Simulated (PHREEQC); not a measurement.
0.16 g of hydrous ferric oxide (600 m²/g; 0.2 weak and 0.005 strong sites per Fe, Dzombak-Morel constants, diffuse double layer) in 1 kg of water with 0.001 mol/kgw of an inert sodium salt and 5.3e-06 mol CdCl2, 1.8e-05 mol Ag2SO4 and 3.7e-07 mol ZnCl2, at 25 °C; the pH is set by adding NaOH or the inert anion's acid. O2 is buffered at 0.21 atm. CO2 from the air is kept out. Nothing may precipitate in this run.

Computed with PHREEQC (ion-association model, wateq4f.dat).

```
pH     Cd sorbed (%)  S sorbed (%)  Ag sorbed (%)  Zn sorbed (%)  surface charge σ (C/m²)
-----  -------------  ------------  -------------  -------------  -----------------------
4                0.0         100.0            0.1            0.0                    0.106
4.67             0.1          99.9            0.5            0.3                    0.060
6               12.9          89.3            7.1           33.8                    0.016
6.67            48.5          42.1           12.3           77.4                    0.008
7.33            82.7           5.3           15.7           95.4                    0.004
8.67            99.8           0.0           49.7           99.9                   -0.002
9.33           100.0           0.0           78.2           99.9                   -0.007
10             100.0           0.0           93.9           99.9                   -0.015
11.33          100.0           0.0           99.6           99.7                   -0.081
12             100.0           0.0           99.6           94.6                   -0.186
```

Along this series the solution becomes supersaturated in solids that the run did not let form, among them Cerargyrite.
